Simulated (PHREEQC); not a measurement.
Solution (45 °C): 0.0019 mol/kgw HCl, 0.0017 mol/kgw FeSO4 and 0.0023 mol/kgw MgSO4. Closed to the air; pH follows from the charge balance.

Computed with PHREEQC (ion-association model, wateq4f.dat).

Problem. Give the saturation index SI = log(IAP/K) of Melanterite (FeSO4:7H2O), Epsomite (MgSO4:7H2O), before anything precipitates. Which could form?

Solution. Melanterite -3.86; Epsomite -3.76. All of them are undersaturated. (pH 2.87.)

At this temperature some constants are extrapolated from 25 °C, and those without enthalpy data are left unchanged.
